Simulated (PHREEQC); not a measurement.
PHREEQC input (ion-association model, phreeqc.dat):

```
SOLUTION 1
  temp 25
  units mol/kgw
  pH 7 charge
  F 0.391274
  Si 7.9e-05
  B 0.0027
END
```

Output (species under 1e-10 mol/kgw left out):

```
Initial solution 1.

-----------------------------Solution composition------------------------------

	Elements           Molality       Moles

	B                 2.700e-03   2.700e-03
	F                 3.913e-01   3.913e-01
	Si                7.900e-05   7.900e-05

----------------------------Description of solution----------------------------

                                       pH  =   1.609      Charge balance
                                       pe  =   4.000
    Specific Conductance (µS/cm,  25°C)  = 9338
                        Density (g/cm³)  =   1.00032
                               Volume (L)  =   1.00753
                        Activity of water  =   0.993
                 Ionic strength (mol/kgw)  =   2.818e-02
                       Mass of water (kg)  =   1.000e+00
                 Total alkalinity (eq/kg)  =  -3.913e-01
                       Temperature (°C)  =  25.00
                  Electrical balance (eq)  =  -2.912e-16
 Percent error, 100*(Cat-|An|)/(Cat+|An|)  =  -0.00
                               Iterations  =  12
                                  Total H  = 1.113953e+02
                                  Total O  = 5.550622e+01

----------------------------Distribution of species----------------------------

                                               Log       Log       Log    mole V
   Species          Molality    Activity  Molality  Activity     Gamma  cm³/mol

   H+              2.810e-02   2.463e-02    -1.551    -1.609    -0.057      0.00
   H2O             5.551e+01   9.933e-01     1.744    -0.003     0.000     18.07
B             2.700e-03
   BF4-            2.697e-03   2.301e-03    -2.569    -2.638    -0.069     (0)
   BF3OH-          2.878e-06   2.455e-06    -5.541    -5.610    -0.069     (0)
   BF2(OH)2-       1.141e-08   9.734e-09    -7.943    -8.012    -0.069     (0)
   H3BO3           1.062e-10   1.069e-10    -9.974    -9.971     0.003     39.23
F             3.913e-01
   HF              3.405e-01   3.427e-01    -0.468    -0.465     0.003     12.50
   HF2-            1.430e-02   1.220e-02    -1.845    -1.914    -0.069     22.19
   F-              1.094e-02   9.277e-03    -1.961    -2.033    -0.072     -1.19
   BF4-            2.697e-03   2.301e-03    -2.569    -2.638    -0.069     (0)
   SiF6-2          7.900e-05   4.258e-05    -4.102    -4.371    -0.268     43.09
   BF3OH-          2.878e-06   2.455e-06    -5.541    -5.610    -0.069     (0)
   BF2(OH)2-       1.141e-08   9.734e-09    -7.943    -8.012    -0.069     (0)
Si            7.900e-05
   SiF6-2          7.900e-05   4.258e-05    -4.102    -4.371    -0.268     43.09

------------------------------Saturation indices-------------------------------

  Phase               SI** log IAP   log K(298 K,   1 atm)

  Chalcedony      -12.38    -15.93   -3.55  SiO2
  H2(g)           -11.27    -14.37   -3.10  H2
  H2O(g)           -1.51     -0.00    1.50  H2O
  O2(g)           -60.76    -63.65   -2.89  O2
  Quartz          -11.95    -15.93   -3.98  SiO2
  SiO2(a)         -13.22    -15.93   -2.71  SiO2

**For a gas, SI = log10(fugacity). Fugacity = pressure * phi / 1 atm.
  For ideal gases, phi = 1.
```

No solid was allowed to form. SiF6-2 is the database's only silicon fluoride. Real BF4- forms and hydrolyses slowly; the run takes it at equilibrium. Rows of some solids may be left out of the saturation table. The pe isn't typed and stays at its default of 4, so the indices of metals, sulfur and redox gases mean little. The printed conductance leaves out ions that have no diffusion coefficient in the database.
